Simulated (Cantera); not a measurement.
Cantera with NASA thermochemical tables; ideal gases at 1 bar, condensed phases pure. Values are per mole of reaction as written; species without (g) are pure solids or liquids, kept so even where they would boil at 1 bar.

2 OH(g) + Cu → H2O(g) + CuO, with ΔH° = -476.6 kJ and ΔS° = -169.2 J/K at 300 K.

Problem. How far is the shortcut ΔG° ≈ ΔH°(300 K) − T·ΔS°(300 K) from the full temperature-dependent value at 1023, 1048, 1073, 1098, 1123 K?

Solution. 
```json
[
 {"T (K)": "1023", "shortcut (kJ)": "-303.5", "full (kJ)": "-302.6", "difference (kJ)": "-0.9", "difference in log10 K": "0.05"},
 {"T (K)": "1048", "shortcut (kJ)": "-299.2", "full (kJ)": "-298.4", "difference (kJ)": "-0.9", "difference in log10 K": "0.04"},
 {"T (K)": "1073", "shortcut (kJ)": "-295.0", "full (kJ)": "-294.1", "difference (kJ)": "-0.9", "difference in log10 K": "0.04"},
 {"T (K)": "1098", "shortcut (kJ)": "-290.8", "full (kJ)": "-289.9", "difference (kJ)": "-0.8", "difference in log10 K": "0.04"},
 {"T (K)": "1123", "shortcut (kJ)": "-286.5", "full (kJ)": "-285.7", "difference (kJ)": "-0.8", "difference in log10 K": "0.04"}
]
```
The shortcut ignores the heat-capacity change of the reaction.
